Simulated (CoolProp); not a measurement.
The numbers come from the reference Helmholtz-energy equation of state, Akasaka 2012 in CoolProp.

Problem. For CF3OCH3 (HFE-143m), give the phase and the Joule-Thomson coefficient (K/MPa), isothermal compressibility (1/MPa), expansivity (1/kK), fugacity coefficient at 256.9 K and 72 bar; 350.6 K and 72 bar.

Solution. 
- 256.9 K and 72 bar: liquid; Joule-Thomson coefficient -0.285, isothermal compressibility 0.00221, expansivity 2.06, fugacity coefficient 0.0237
- 350.6 K and 72 bar: liquid; Joule-Thomson coefficient 0.307, isothermal compressibility 0.0117, expansivity 4.19, fugacity coefficient 0.258
